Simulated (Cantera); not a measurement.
An adiabatic, constant-pressure homogeneous reactor starts with C2H4 : O2 : N2 = 1 : 3.23 : 22.6 (molar parts), at 1050 K and 1.00 atm. Integrator tolerance rtol = 1e-08.

Model: GRI-Mech 3.0 (53 species, 325 reactions), integrated in Cantera. GRI-Mech 3.0 was tuned for natural gas; its chemistry of ethylene as a main component is partial and can be far from experiment.

What does this change do: 1.8 parts H2O added?


```tsv
quantity	before	after
time of steepest temperature rise	54.7 ms	40.1 ms
temperature at 5.00 s	2271 K	2194 K
equilibrium temperature	2271 K	2194 K
x(C2H4) at 5.00 s	<1e-12 (gas-phase equilibrium <1e-12)	<1e-12 (gas-phase equilibrium <1e-12)
x(O2) at 5.00 s	0.00998 (gas-phase equilibrium 0.00998)	0.00881 (gas-phase equilibrium 0.00881)
x(CH2) at 5.00 s	<1e-12 (gas-phase equilibrium <1e-12)	<1e-12 (gas-phase equilibrium <1e-12)
x(CO2) at 5.00 s	0.0676 (gas-phase equilibrium 0.0676)	0.0656 (gas-phase equilibrium 0.0656)
x(CH3) at 5.00 s	<1e-12 (gas-phase equilibrium <1e-12)	<1e-12 (gas-phase equilibrium <1e-12)
```

What does this change do: initial temperature 1050 to 1275 K?


```
quantity                                                            before                                  after
---------------------------------  ---------------------------------------  -------------------------------------
time of steepest temperature rise                                  54.7 ms                               0.191 ms
temperature at 5.00 s                                               2271 K                                 2409 K
equilibrium temperature                                             2271 K                                 2409 K
x(C2H4) at 5.00 s                    <1e-12 (gas-phase equilibrium <1e-12)  <1e-12 (gas-phase equilibrium <1e-12)
x(O2) at 5.00 s                    0.00998 (gas-phase equilibrium 0.00998)  0.0121 (gas-phase equilibrium 0.0121)
x(CH2) at 5.00 s                     <1e-12 (gas-phase equilibrium <1e-12)  <1e-12 (gas-phase equilibrium <1e-12)
x(CO2) at 5.00 s                     0.0676 (gas-phase equilibrium 0.0676)  0.0614 (gas-phase equilibrium 0.0614)
x(CH3) at 5.00 s                     <1e-12 (gas-phase equilibrium <1e-12)  <1e-12 (gas-phase equilibrium <1e-12)
```
